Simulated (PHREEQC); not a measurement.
PHREEQC input (ion-association model, phreeqc.dat):

```
SOLUTION 1
  temp 25
  units mol/kgw
  pH 7 charge
  N(5) 0.126
  Cu(2) 0.063
  Cl 0.0022
  K 0.0022
END
```

Output:

```
Initial solution 1.

-----------------------------Solution composition------------------------------

	Elements           Molality       Moles

	Cl                2.200e-03   2.200e-03
	Cu(2)             6.300e-02   6.300e-02
	K                 2.200e-03   2.200e-03
	N(5)              1.260e-01   1.260e-01

----------------------------Description of solution----------------------------

                                       pH  =   4.322      Charge balance
                                       pe  =   4.000
    Specific Conductance (µS/cm,  25°C)  = 11725
                        Density (g/cm³)  =   1.00677
                               Volume (L)  =   1.00517
                        Activity of water  =   0.997
                 Ionic strength (mol/kgw)  =   1.909e-01
                       Mass of water (kg)  =   1.000e+00
                 Total alkalinity (eq/kg)  =  -3.227e-17
                       Temperature (°C)  =  25.00
                  Electrical balance (eq)  =   3.459e-15
 Percent error, 100*(Cat-|An|)/(Cat+|An|)  =   0.00
                               Iterations  =   9
                                  Total H  = 1.110126e+02
                                  Total O  = 5.588428e+01

----------------------------Distribution of species----------------------------

                                               Log       Log       Log    mole V
   Species          Molality    Activity  Molality  Activity     Gamma  cm³/mol

   H+              5.957e-05   4.762e-05    -4.225    -4.322    -0.097      0.00
   OH-             2.981e-10   2.119e-10    -9.526    -9.674    -0.148     -3.52
   H2O             5.551e+01   9.967e-01     1.744    -0.001     0.000     18.07
Cl            2.200e-03
   Cl-             2.083e-03   1.498e-03    -2.681    -2.825    -0.143     18.45
   CuCl+           1.165e-04   8.408e-05    -3.934    -4.075    -0.142      1.12
   CuCl2           6.473e-08   6.763e-08    -7.189    -7.170     0.019     31.02
   CuCl3-          4.980e-13   3.595e-13   -12.303   -12.444    -0.142     (0)
   CuCl4-2         8.915e-18   2.699e-18   -17.050   -17.569    -0.519     (0)
Cu(2)         6.300e-02
   Cu+2            6.282e-02   2.085e-02    -1.202    -1.681    -0.479    -25.77
   CuCl+           1.165e-04   8.408e-05    -3.934    -4.075    -0.142      1.12
   Cu2(OH)2+2      2.658e-05   8.337e-06    -4.575    -5.079    -0.504     (0)
   CuOH+           6.047e-06   4.365e-06    -5.218    -5.360    -0.142     (0)
   Cu(OH)2         1.827e-07   1.909e-07    -6.738    -6.719     0.019     (0)
   CuCl2           6.473e-08   6.763e-08    -7.189    -7.170     0.019     31.02
   CuCl3-          4.980e-13   3.595e-13   -12.303   -12.444    -0.142     (0)
   Cu(OH)3-        3.217e-16   2.408e-16   -15.493   -15.618    -0.126     (0)
   CuCl4-2         8.915e-18   2.699e-18   -17.050   -17.569    -0.519     (0)
   Cu(OH)4-2       3.205e-24   1.005e-24   -23.494   -23.998    -0.504     (0)
H(0)          3.072e-20
   H2              1.536e-20   1.605e-20   -19.814   -19.794     0.019     28.61
K             2.200e-03
   K+              2.200e-03   1.574e-03    -2.658    -2.803    -0.145      9.33
N(5)          1.260e-01
   NO3-            1.260e-01   8.802e-02    -0.900    -1.055    -0.156     29.89
O(0)          0.000e+00
   O2              0.000e+00   0.000e+00   -52.813   -52.794     0.019     30.40

------------------------------Saturation indices-------------------------------

  Phase               SI** log IAP   log K(298 K,   1 atm)

  H2(g)           -16.69    -19.79   -3.10  H2
  H2O(g)           -1.50     -0.00    1.50  H2O
  O2(g)           -49.90    -52.79   -2.89  O2
  Sylvite          -6.53     -5.63    0.90  KCl

**For a gas, SI = log10(fugacity). Fugacity = pressure * phi / 1 atm.
  For ideal gases, phi = 1.
```

Precipitation was switched off in this run. Rows of some solids may be left out of the saturation table. The pe isn't typed and stays at its default of 4, so the indices of metals, sulfur and redox gases mean little.
